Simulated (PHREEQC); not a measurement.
PHREEQC input (ion-association model, phreeqc.dat):

```
SOLUTION_MASTER_SPECIES
  Tma  Tma+  0  Tma  74.145  # tetramethylammonium, taken as a free cation
SOLUTION_SPECIES
  Tma+ = Tma+
    -log_k 0
    -gamma 4.0 0
SOLUTION 1
  temp 25
  units mol/kgw
  pH 7 charge
  F 0.23482
  N(-3) 0.01511
  Si 0.0073
  Cl 0.00022
  Tma 0.0024
END
```

Output (species under 1e-10 mol/kgw left out):

```
Initial solution 1.

-----------------------------Solution composition------------------------------

	Elements           Molality       Moles

	Cl                2.200e-04   2.200e-04
	F                 2.348e-01   2.348e-01
	N(-3)             1.511e-02   1.511e-02
	Si                7.300e-03   7.300e-03
	Tma               2.400e-03   2.400e-03

----------------------------Description of solution----------------------------

                                       pH  =   1.895      Charge balance
                                       pe  =   4.000
    Specific Conductance (µS/cm,  25°C)  = 6069
                        Density (g/cm³)  =   0.99954
                               Volume (L)  =   1.00578
                        Activity of water  =   0.996
                 Ionic strength (mol/kgw)  =   3.958e-02
                       Mass of water (kg)  =   1.000e+00
                 Total alkalinity (eq/kg)  =  -2.175e-01
                       Temperature (°C)  =  25.00
                  Electrical balance (eq)  =  -1.698e-13
 Percent error, 100*(Cat-|An|)/(Cat+|An|)  =  -0.00
                               Iterations  =  11
                                  Total H  = 1.112612e+02
                                  Total O  = 5.550622e+01

----------------------------Distribution of species----------------------------

                                               Log       Log       Log    mole V
   Species          Molality    Activity  Molality  Activity     Gamma  cm³/mol

   H+              1.477e-02   1.275e-02    -1.831    -1.895    -0.064      0.00
   H2O             5.551e+01   9.962e-01     1.744    -0.002     0.000     18.07
Cl            2.200e-04
   Cl-             2.200e-04   1.824e-04    -3.658    -3.739    -0.081     18.23
F             2.348e-01
   HF              1.668e-01   1.683e-01    -0.778    -0.774     0.004     12.50
   F-              1.065e-02   8.803e-03    -1.973    -2.055    -0.083     -1.16
   SiF6-2          7.300e-03   3.609e-03    -2.137    -2.443    -0.306     43.20
   HF2-            6.811e-03   5.684e-03    -2.167    -2.245    -0.079     22.22
N(-3)         1.511e-02
   NH4+            1.511e-02   1.236e-02    -1.821    -1.908    -0.087     18.10
   NH3             5.476e-10   5.526e-10    -9.262    -9.258     0.004     24.42
Si            7.300e-03
   SiF6-2          7.300e-03   3.609e-03    -2.137    -2.443    -0.306     43.20
Tma           2.400e-03
   Tma+            2.400e-03   1.994e-03    -2.620    -2.700    -0.080     (0)

------------------------------Saturation indices-------------------------------

  Phase               SI** log IAP   log K(298 K,   1 atm)

  Chalcedony       -9.16    -12.72   -3.55  SiO2
  H2(g)           -11.84    -14.94   -3.10  H2
  H2O(g)           -1.50     -0.00    1.50  H2O
  NH3(g)          -11.05     -9.26    1.80  NH3
  O2(g)           -59.61    -62.50   -2.89  O2
  Quartz           -8.73    -12.72   -3.98  SiO2
  SiO2(a)         -10.00    -12.72   -2.71  SiO2

**For a gas, SI = log10(fugacity). Fugacity = pressure * phi / 1 atm.
  For ideal gases, phi = 1.
```

Precipitation was switched off in this run. (CH3)4N+ isn't in the database: it is added as a free cation with an ion size of 4 Å. SiF6-2 is the database's only silicon fluoride. Rows of some solids may be left out of the saturation table. The pe isn't typed and stays at its default of 4, so the indices of metals, sulfur and redox gases mean little. The printed conductance leaves out ions that have no diffusion coefficient in the database.
